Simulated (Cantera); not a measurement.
Charge: 1 mol CH₄, 1.8 mol CO₂, 0.18 mol N₂, held at 101000 Pa.

Method: chemical equilibrium by Gibbs-energy minimisation in Cantera with the NASA 1993 tables (ideal gas, pure condensed phases). Candidate condensed phases: C, C₆H₆, C₇H₈, C₈H₁₈, H₂O; 136 gas species. Rates play no part. All values below are at 2350 K.

Base state: CO 0.521, H₂ 0.276, H₂O 0.120, CO₂ 0.0393, N₂ 0.0360, H 0.00651, OH 0.000488 (mole fractions); condensed: gas only.

### Question
What changes in the equilibrium state with this change: pressure from 101000 Pa to 4600 Pa?

### Answer
```json
[
 {"species": "CO", "before": "0.521", "after": "0.514"},
 {"species": "H₂", "before": "0.276", "after": "0.263"},
 {"species": "H₂O", "before": "0.120", "after": "0.116"},
 {"species": "H", "before": "0.00651", "after": "0.0298"},
 {"species": "N₂", "before": "0.0360", "after": "0.0355"},
 {"species": "CO₂", "before": "0.0393", "after": "0.0394"},
 {"species": "O₂", "before": "1.41e-6", "after": "3.19e-5"},
 {"species": "O", "before": "7.78e-6", "after": "0.000174"},
 {"species": "NO", "before": "9.61e-6", "after": "4.55e-5"}
]
```

### Question
What changes in the equilibrium state with this change: CH₄ replaced by C₃H₈?

### Answer
| species | before | after |
|---|---|---|
| H₂ | 0.276 | 0.502 |
| CO | 0.521 | 0.461 |
| N₂ | 0.0360 | 0.0204 |
| H₂O | 0.120 | 8.47e-6 |
| CO₂ | 0.0393 | 1.35e-6 |
| C₂H₂ (acetylene) | <1e-9 | 0.00277 |
| CH₄ | <1e-9 | 4.97e-5 |
| C(graphite), mol | 0 | 1.11 |
